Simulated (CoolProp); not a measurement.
A single-stage vapour-compression cycle with the fluid: evaporating at 228.15 K (dew point), condensing at 250.15 K (bubble point), superheat 8 K, subcooling 8 K, compressor efficiency 0.9, no pressure losses. The same conditions are run with several fluids, on thermodynamics alone (safety and materials aside).

The numbers come from the reference Helmholtz-energy equation of state of each fluid (ethane: Bücker 2006; carbonyl sulfide: Lemmon 2006; R125: Lemmon 2005; R152A: Outcalt 1996; R1123: Akasaka 2020; R410A: Lemmon 2003) in CoolProp. Blends and air are pseudo-pure fits.

### Question
Rank ethane, carbonyl sulfide, R125, R152A, R1123, R410A by cooling COP, highest first.

### Answer
R125 (8.98), R152A (8.90), R1123 (8.84), R410A (8.75), carbonyl sulfide (8.70), ethane (8.51)

```json
[
 {"fluid": "ethane", "pressure ratio": "1.99", "discharge temperature (K)": "272.9", "refrigerating effect (kJ/kg)": "395", "volumetric capacity (kJ/m³)": "4480"},
 {"fluid": "carbonyl sulfide", "pressure ratio": "2.40", "discharge temperature (K)": "289.8", "refrigerating effect (kJ/kg)": "294", "volumetric capacity (kJ/m³)": "1190"},
 {"fluid": "R125", "pressure ratio": "2.56", "discharge temperature (K)": "263.5", "refrigerating effect (kJ/kg)": "152", "volumetric capacity (kJ/m³)": "1140"},
 {"fluid": "R152A", "pressure ratio": "2.93", "discharge temperature (K)": "278.3", "refrigerating effect (kJ/kg)": "333", "volumetric capacity (kJ/m³)": "413"},
 {"fluid": "R1123", "pressure ratio": "2.37", "discharge temperature (K)": "270.5", "refrigerating effect (kJ/kg)": "201", "volumetric capacity (kJ/m³)": "1940"},
 {"fluid": "R410A", "pressure ratio": "2.58", "discharge temperature (K)": "278.4", "refrigerating effect (kJ/kg)": "254", "volumetric capacity (kJ/m³)": "1370"}
]
```
